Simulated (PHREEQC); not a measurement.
PHREEQC input (Pitzer model, pitzer.dat):

```
SOLUTION 1
  temp 20
  units mmol/kgw
  pH 7 charge
  Br 42
  Na 42
  S(6) 0.65
  K 1.3
  Cl 0.44
  Li 0.44
END
```

Output:

```
Initial solution 1.

-----------------------------Solution composition------------------------------

	Elements           Molality       Moles

	Br                4.200e-02   4.200e-02
	Cl                4.400e-04   4.400e-04
	K                 1.300e-03   1.300e-03
	Li                4.400e-04   4.400e-04
	Na                4.200e-02   4.200e-02
	S(6)              6.500e-04   6.500e-04

----------------------------Description of solution----------------------------

                                       pH  =   7.080      Charge balance
                                       pe  =   4.000
    Specific Conductance (µS/cm,  20°C)  = 4290
                        Density (g/cm³)  =   1.00165
                               Volume (L)  =   1.00280
                        Activity of water  =   0.999
                 Ionic strength (mol/kgw)  =   4.439e-02
                       Mass of water (kg)  =   1.000e+00
                 Total alkalinity (eq/kg)  =   1.427e-17
                       Temperature (°C)  =  20.00
                  Electrical balance (eq)  =  -1.731e-14
 Percent error, 100*(Cat-|An|)/(Cat+|An|)  =  -0.00
                               Iterations  =   6
                         Gamma iterations  =   3
                      Osmotic coefficient  =   0.94502
                         Density of water  =   0.99820
                                  Total H  = 1.110124e+02
                                  Total O  = 5.550882e+01

----------------------------Distribution of species----------------------------

                                                    MacInnes  MacInnes
                                MacInnes       Log       Log       Log    mole V
   Species          Molality    Activity  Molality  Activity     Gamma  cm³/mol

   OH-             1.004e-07   8.219e-08    -6.998    -7.085    -0.087     -4.12
   H+              9.802e-08   8.317e-08    -7.009    -7.080    -0.071      0.00
   H2O             5.551e+01   9.985e-01     1.744    -0.001     0.000     18.05
Br            4.200e-02
   Br-             4.200e-02   3.466e-02    -1.377    -1.460    -0.083     24.53
Cl            4.400e-04
   Cl-             4.400e-04   3.624e-04    -3.357    -3.441    -0.084     18.07
K             1.300e-03
   K+              1.300e-03   1.076e-03    -2.886    -2.968    -0.082      8.98
Li            4.400e-04
   Li+             4.400e-04   3.696e-04    -3.357    -3.432    -0.076     -1.11
Na            4.200e-02
   Na+             4.200e-02   3.507e-02    -1.377    -1.455    -0.078     -1.51
S(6)          6.500e-04
   SO4-2           6.500e-04   2.791e-04    -3.187    -3.554    -0.367     14.62
   HSO4-           2.327e-09   1.927e-09    -8.633    -8.715    -0.082     40.07

------------------------------Saturation indices-------------------------------

  Phase               SI** log IAP   log K(293 K,   1 atm)

  Arcanite         -7.54     -9.49   -1.95  K2SO4
  Glaserite       -13.59    -17.47   -3.88  NaK3(SO4)2
  H2O(g)           -1.63     -0.00    1.63  H2O
  Halite           -6.47     -4.90    1.57  NaCl
  Mirabilite       -5.01     -6.47   -1.46  Na2SO4:10H2O
  Misenite        -80.30    -91.11  -10.81  K8H6(SO4)7
  Sylvite          -7.25     -6.41    0.84  KCl
  Thenardite       -6.19     -6.46   -0.28  Na2SO4

**For a gas, SI = log10(fugacity). Fugacity = pressure * phi / 1 atm.
  For ideal gases, phi = 1.
```

No solid was allowed to form. Rows of some solids may be left out of the saturation table. The pe isn't typed and stays at its default of 4, so the indices of metals, sulfur and redox gases mean little.
